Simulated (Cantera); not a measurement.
Standard-state values (1 bar) from the NASA 1993 polynomials, evaluated with Cantera. Values are per mole of reaction as written; species without (g) are pure solids or liquids, kept so even where they would boil at 1 bar. NbO: taken at fixed stoichiometry.

Problem. Between 300 and 1698 K, where is each reaction favourable under standard conditions?
- 3 O2(g) + 4 NbO → 2 Nb2O5

Solution. 
- 3 O2(g) + 4 NbO → 2 Nb2O5: ΔG° is -1963 kJ at 300 K and -1277 kJ at 1698 K; it stays negative (K > 1). ΔH° is -2073 kJ and ΔS° -469 J/K at 1698 K.
